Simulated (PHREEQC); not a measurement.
0.036 mol of Pyrite (FeS2) reacts with 1 kg of water holding 0.00038 mol/kgw NaCl at 25 °C by the database's rate law, with log area 0.6 (m² per mol), exponents 0.67, 0.5 (O2) and -0.11 (H+). O2 is buffered at 0.21 atm. No CO2 enters from the air. Precipitation was switched off in this run.

All values are PHREEQC results (ion-association model, phreeqc.dat), not measurements.

```tsv
time (s)	pH	dissolved Fe (mol/kgw)	dissolved S (mol/kgw)
62500	4.97	3.67e-6	7.34e-6
125000	4.70	6.87e-6	1.37e-5
187500	4.55	9.91e-6	1.98e-5
250000	4.44	1.29e-5	2.57e-5
312500	4.36	1.57e-5	3.14e-5
375000	4.29	1.85e-5	3.71e-5
437500	4.23	2.13e-5	4.26e-5
500000	4.18	2.41e-5	4.81e-5
562500	4.14	2.68e-5	5.35e-5
625000	4.10	2.94e-5	5.89e-5
687500	4.06	3.21e-5	6.42e-5
750000	4.03	3.47e-5	6.94e-5
812500	4.00	3.73e-5	7.46e-5
875000	3.98	3.99e-5	7.98e-5
937500	3.95	4.25e-5	8.50e-5
1000000	3.93	4.50e-5	9.01e-5
```

Along this series the solution becomes supersaturated in solids that the run did not let form, among them Fe(OH)3(a). Species that the database lacks are ignored.
